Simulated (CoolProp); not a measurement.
The fluid at 298.15 K and 0.0217 MPa is compressed adiabatically to 0.141 MPa with isentropic efficiency 0.6. The same conditions are run with several fluids, on thermodynamics alone (safety and materials aside).

Model: reference Helmholtz-energy equation of state of each fluid (acetone: Lemmon 2006; R404A: Lemmon 2003; dry air: Lemmon 2000; R11: Jacobsen 1992; R236EA: Rui 2013), in CoolProp. Blends and air are pseudo-pure fits.

```csv
fluid,work (kJ/kg),final temperature (K),final density (kg/m³)
acetone,144,?,2.54
R404A,86.1,390.2,4.28
dry air,352,641.3,0.766
R11,61.3,?,5.93
R236EA,53.2,359.1,?
```

Q: Fill in the missing entries.

A: 
- acetone, final temperature (K): 400.1
- R11, final temperature (K): 400.3
- R236EA, final density (kg/m³): 7.36
